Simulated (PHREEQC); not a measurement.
A made-up water analysis in mg/kgw, 81 °C, pH 3.93, pe 9.3:

| constituent | mg/kgw |
|---|---|
| Na | 2120 |
| K | 175 |
| Ca | 172 |
| Mg | 424 |
| Cl | 909 |
| S(6) as SO4 | 5680 |
| Br | 5.19 |
| Zn | 79.3 |

Valence states are taken as typed.

The numbers come from PHREEQC with the ion-association model, phreeqc.dat.

**Question.** Give the saturation index SI = log(IAP/K) of Halite (NaCl), Sylvite (KCl), before anything precipitates. Which could form?

**Answer.** Halite -4.55; Sylvite -5.44. All of them are undersaturated. (pH 3.93.)

Away from 25 °C the constants follow the database's enthalpies or fits; those with neither stay at their 25 °C values.
